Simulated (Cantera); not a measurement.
Input (Python, Cantera) and output of one run.

```python
import numpy as np
import cantera as ct

gas_names = [...]  # 148 gases of nasa_gas.yaml made of Al, C, H, N, O
cond_names = """
    AL(cr) AL(L) ALN(s) AL2O3(a) AL2O3(L) C(gr) C6H6(L) C7H8(L) C8H18(L),n-octa H2O(s) H2O(L)
""".split()


# ... load() reads the species with a 1 bar reference pressure and builds the phases ...
atoms = {
    'Al(CH3)3': {'AL': 1, 'C': 3, 'H': 9},
    'NH3': {'N': 1, 'H': 3},
    'N2': {'N': 2},
    'O2': {'O': 2},
}
top_T = {'ALN(s)': 2750, 'C(gr)': 4500}  # K; cautious upper limits of use, not melting points


# ... equilibrate(T, P, feed) seeds the gas with the atoms and calls Mixture.equilibrate('TP', solver="vcs", rtol=1e-11, max_steps=5000) ...
results = []
P = 4900  # Pa
for T in [1225, 1300, 1375, 1450, 1525, 1600, 1675, 1750, 1825, 1900]:
    for m in [14, 19, 25, 33, 44, 58, 77, 100, 140, 180, 240]:
        feed = {'Al(CH3)3': 1, 'NH3': 150, 'N2': m, 'O2': 0.21}  # mol
        mix = equilibrate(T, P, feed)
        results.append((T, P, feed, dict(zip(mix.species_names, mix.species_moles))))

for T, P, feed, n in results:
    print(f"{T:7g} {feed['N2']:10.4g}  " + (" + ".join(c for c in cond_names if n.get(c, 0) > 1e-12) or "gas only"))
```

Output:

```
   1225         14  ALN(s) + AL2O3(a) + C(gr)
   1225         19  ALN(s) + AL2O3(a) + C(gr)
   1225         25  ALN(s) + AL2O3(a) + C(gr)
   1225         33  ALN(s) + AL2O3(a) + C(gr)
   1225         44  ALN(s) + AL2O3(a) + C(gr)
   1225         58  ALN(s) + C(gr)
   1225         77  ALN(s) + C(gr)
   1225        100  ALN(s) + C(gr)
   1225        140  ALN(s) + C(gr)
   1225        180  ALN(s) + C(gr)
   1225        240  ALN(s) + C(gr)
   1300         14  ALN(s) + C(gr)
   1300         19  ALN(s) + C(gr)
   1300         25  ALN(s) + C(gr)
   1300         33  ALN(s) + C(gr)
   1300         44  ALN(s) + C(gr)
   1300         58  ALN(s) + C(gr)
   1300         77  ALN(s) + C(gr)
   1300        100  ALN(s) + C(gr)
   1300        140  ALN(s) + C(gr)
   1300        180  ALN(s) + C(gr)
   1300        240  ALN(s) + C(gr)
   1375         14  ALN(s) + C(gr)
   1375         19  ALN(s) + C(gr)
   1375         25  ALN(s) + C(gr)
   1375         33  ALN(s) + C(gr)
   1375         44  ALN(s) + C(gr)
   1375         58  ALN(s) + C(gr)
   1375         77  ALN(s) + C(gr)
   1375        100  ALN(s) + C(gr)
   1375        140  ALN(s) + C(gr)
   1375        180  ALN(s) + C(gr)
   1375        240  ALN(s) + C(gr)
   1450         14  ALN(s) + C(gr)
   1450         19  ALN(s) + C(gr)
   1450         25  ALN(s) + C(gr)
   1450         33  ALN(s) + C(gr)
   1450         44  ALN(s) + C(gr)
   1450         58  ALN(s) + C(gr)
   1450         77  ALN(s) + C(gr)
   1450        100  ALN(s) + C(gr)
   1450        140  ALN(s) + C(gr)
   1450        180  ALN(s) + C(gr)
   1450        240  ALN(s) + C(gr)
   1525         14  ALN(s) + C(gr)
   1525         19  ALN(s) + C(gr)
   1525         25  ALN(s) + C(gr)
   1525         33  ALN(s) + C(gr)
   1525         44  ALN(s) + C(gr)
   1525         58  ALN(s) + C(gr)
   1525         77  ALN(s) + C(gr)
   1525        100  ALN(s) + C(gr)
   1525        140  ALN(s) + C(gr)
   1525        180  ALN(s) + C(gr)
   1525        240  ALN(s) + C(gr)
   1600         14  ALN(s) + C(gr)
   1600         19  ALN(s) + C(gr)
   1600         25  ALN(s) + C(gr)
   1600         33  ALN(s) + C(gr)
   1600         44  ALN(s) + C(gr)
   1600         58  ALN(s) + C(gr)
   1600         77  ALN(s) + C(gr)
   1600        100  ALN(s) + C(gr)
   1600        140  ALN(s) + C(gr)
   1600        180  ALN(s) + C(gr)
   1600        240  ALN(s) + C(gr)
   1675         14  ALN(s) + C(gr)
   1675         19  ALN(s) + C(gr)
   1675         25  ALN(s) + C(gr)
   1675         33  ALN(s) + C(gr)
   1675         44  ALN(s) + C(gr)
   1675         58  ALN(s) + C(gr)
   1675         77  ALN(s) + C(gr)
   1675        100  ALN(s) + C(gr)
   1675        140  ALN(s) + C(gr)
   1675        180  ALN(s) + C(gr)
   1675        240  ALN(s) + C(gr)
   1750         14  ALN(s) + C(gr)
   1750         19  ALN(s) + C(gr)
   1750         25  ALN(s) + C(gr)
   1750         33  ALN(s) + C(gr)
   1750         44  ALN(s) + C(gr)
   1750         58  ALN(s) + C(gr)
   1750         77  ALN(s) + C(gr)
   1750        100  ALN(s) + C(gr)
   1750        140  ALN(s) + C(gr)
   1750        180  ALN(s) + C(gr)
   1750        240  ALN(s) + C(gr)
   1825         14  ALN(s) + C(gr)
   1825         19  ALN(s) + C(gr)
   1825         25  ALN(s) + C(gr)
   1825         33  ALN(s) + C(gr)
   1825         44  ALN(s) + C(gr)
   1825         58  ALN(s) + C(gr)
   1825         77  ALN(s) + C(gr)
   1825        100  ALN(s) + C(gr)
   1825        140  ALN(s) + C(gr)
   1825        180  ALN(s) + C(gr)
   1825        240  ALN(s) + C(gr)
   1900         14  ALN(s) + C(gr)
   1900         19  ALN(s) + C(gr)
   1900         25  ALN(s) + C(gr)
   1900         33  ALN(s) + C(gr)
   1900         44  ALN(s) + C(gr)
   1900         58  ALN(s) + C(gr)
   1900         77  ALN(s) + C(gr)
   1900        100  ALN(s) + C(gr)
   1900        140  ALN(s) + C(gr)
   1900        180  ALN(s)
   1900        240  ALN(s)
```

Method: chemical equilibrium by Gibbs-energy minimisation in Cantera with the NASA 1993 tables (ideal gas, pure condensed phases). The feed counts by its element totals alone. Mutual solubility and eutectic melting of coexisting phases are not modelled. Condensed phases not in the tables: aluminium oxynitride.
